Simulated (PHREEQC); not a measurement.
PHREEQC input (ion-association model, wateq4f.dat):

```
SOLUTION 1
  temp 20
  units mol/kgw
  pH 7 charge
  S(6) 0.1715
  Al 0.001
END
```

Output:

```
Initial solution 1.

-----------------------------Solution composition------------------------------

	Elements           Molality       Moles

	Al                1.000e-03   1.000e-03
	S(6)              1.715e-01   1.715e-01

----------------------------Description of solution----------------------------

                                       pH  =   0.807      Charge balance
                                       pe  =   4.000
                        Activity of water  =   0.994
                 Ionic strength (mol/kgw)  =   2.251e-01
                       Mass of water (kg)  =   1.000e+00
                 Total alkalinity (eq/kg)  =  -3.400e-01
                       Temperature (°C)  =  20.00
                  Electrical balance (eq)  =   1.736e-12
 Percent error, 100*(Cat-|An|)/(Cat+|An|)  =   0.00
                               Iterations  =  14
                                  Total H  = 1.113524e+02
                                  Total O  = 5.619222e+01

----------------------------Distribution of species----------------------------

                                               Log       Log       Log    mole V
   Species          Molality    Activity  Molality  Activity     Gamma  cm³/mol

   H+              1.964e-01   1.560e-01    -0.707    -0.807    -0.100      0.00
   OH-             6.185e-14   4.325e-14   -13.209   -13.364    -0.155     (0)
   H2O             5.551e+01   9.937e-01     1.744    -0.003     0.000     18.05
Al            1.000e-03
   AlSO4+          6.574e-04   4.750e-04    -3.182    -3.323    -0.141     (0)
   Al+3            1.675e-04   2.108e-05    -3.776    -4.676    -0.900     (0)
   Al(SO4)2-       1.545e-04   1.116e-04    -3.811    -3.952    -0.141     (0)
   AlHSO4+2        2.061e-05   6.307e-06    -4.686    -5.200    -0.514     (0)
   AlOH+2          3.192e-09   9.602e-10    -8.496    -9.018    -0.522     (0)
   Al(OH)2+        4.129e-14   3.058e-14   -13.384   -13.515    -0.130     (0)
   Al(OH)3         1.862e-20   1.961e-20   -19.730   -19.707     0.023     (0)
   Al(OH)4-        3.067e-25   2.216e-25   -24.513   -24.654    -0.141     (0)
H(0)          3.442e-13
   H2              1.721e-13   1.813e-13   -12.764   -12.742     0.023     (0)
O(0)          0.000e+00
   O2              0.000e+00   0.000e+00   -68.566   -68.543     0.023     (0)
S(6)          1.715e-01
   HSO4-           1.436e-01   1.037e-01    -0.843    -0.984    -0.141     (0)
   SO4-2           2.694e-02   7.610e-03    -1.570    -2.119    -0.549     (0)
   AlSO4+          6.574e-04   4.750e-04    -3.182    -3.323    -0.141     (0)
   Al(SO4)2-       1.545e-04   1.116e-04    -3.811    -3.952    -0.141     (0)
   AlHSO4+2        2.061e-05   6.307e-06    -4.686    -5.200    -0.514     (0)

------------------------------Saturation indices-------------------------------

  Phase               SI** log IAP   log K(293 K,   1 atm)

  Al(OH)3(a)      -13.40     -2.26   11.13  Al(OH)3
  Basaluminite    -35.48    -12.78   22.70  Al4(OH)10SO4
  Boehmite        -11.20     -2.26    8.94  AlOOH
  Diaspore         -9.45     -2.26    7.19  AlOOH
  Gibbsite        -10.66     -2.26    8.40  Al(OH)3
  H2(g)            -9.61    -12.74   -3.13  H2
  H2O(g)           -1.64     -0.00    1.64  H2O
  Jurbanite        -2.76     -5.99   -3.23  AlOHSO4
  O2(g)           -65.69    -68.54   -2.85  O2

**For a gas, SI = log10(fugacity). Fugacity = pressure * phi / 1 atm.
  For ideal gases, phi = 1.
```

No solid was allowed to form. Rows of some solids may be left out of the saturation table. The pe isn't typed and stays at its default of 4, so the indices of metals, sulfur and redox gases mean little.
